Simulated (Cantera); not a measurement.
Cantera with NASA thermochemical tables; ideal gases at 1 bar, condensed phases pure. Values are per mole of reaction as written; species without (g) are pure solids or liquids, kept so even where they would boil at 1 bar. TiC, TiO: taken at fixed stoichiometry.

2 TiC + 3 O₂(g) ⇌ 2 CO₂(g) + 2 TiO

| T (K) | ΔH° (kJ) | ΔS° (J/K) | ΔG° (kJ) | log10 K | condensed phases |
|---|---|---|---|---|---|
| 300 | [?] | [?] | [?] | [?] | TiC(s), TiO(s) |
| 1700 | -1469.5 | -137.9 | -1235.0 | 37.95 | TiC(s), TiO(s) |
| 1800 | -1465.6 | -135.7 | -1221.3 | 35.44 | TiC(s), TiO(s) |
| 1900 | -1461.5 | -133.5 | -1207.9 | 33.21 | TiC(s), TiO(s) |
| 2000 | [?] | [?] | [?] | [?] | TiC(s), TiO(s) |
| 2100 | [?] | [?] | [?] | [?] | TiC(s), TiO(l) |
| 2200 | -1368.9 | -87.7 | -1175.9 | 27.92 | TiC(s), TiO(l) |
| 2300 | -1367.2 | -86.9 | -1167.2 | 26.51 | TiC(s), TiO(l) |
| 2400 | -1365.7 | -86.3 | -1158.5 | 25.21 | TiC(s), TiO(l) |
| 2500 | -1364.4 | -85.8 | -1149.9 | 24.03 | TiC(s), TiO(l) |
| 2600 | [?] | [?] | [?] | [?] | TiC(s), TiO(l) |

Task: Fill in the missing entries.

Result: 
- 300, ΔH° (kJ): -1504.2
- 300, ΔS° (J/K): -166.7
- 300, ΔG° (kJ): -1454.1
- 300, log10 K: 253.18
- 2000, ΔH° (kJ): -1457.2
- 2000, ΔS° (J/K): -131.3
- 2000, ΔG° (kJ): -1194.6
- 2000, log10 K: 31.20
- 2100, ΔH° (kJ): -1370.9
- 2100, ΔS° (J/K): -88.6
- 2100, ΔG° (kJ): -1184.8
- 2100, log10 K: 29.47
- 2600, ΔH° (kJ): -1363.4
- 2600, ΔS° (J/K): -85.4
- 2600, ΔG° (kJ): -1141.4
- 2600, log10 K: 22.93
